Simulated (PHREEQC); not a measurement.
0.2 mol of Pyrite (FeS2) reacts with 1 kg of water holding 0.004 mol KCl and 0.017 mol H2SO4 at 25 °C by the database's rate law, with log area 1.9 (m² per mol), exponents 0.67, 0.5 (O2) and -0.11 (H+). Oxygen is held at 0.21 atm. CO2 from the air is kept out. Only these solids could form: Hematite, Sylvite, Jarosite-K.

The numbers come from PHREEQC with the ion-association model, phreeqc.dat.

Predict dissolved Fe (mol/kgw) at time (s) = 4420, 17600, 44200, 279000, 700000.


```
time (s)  dissolved Fe (mol/kgw)
--------  ----------------------
4420                     6.06e-6
17600                    6.13e-6
44200                    6.28e-6
279000                   7.69e-6
700000                   1.07e-5
```
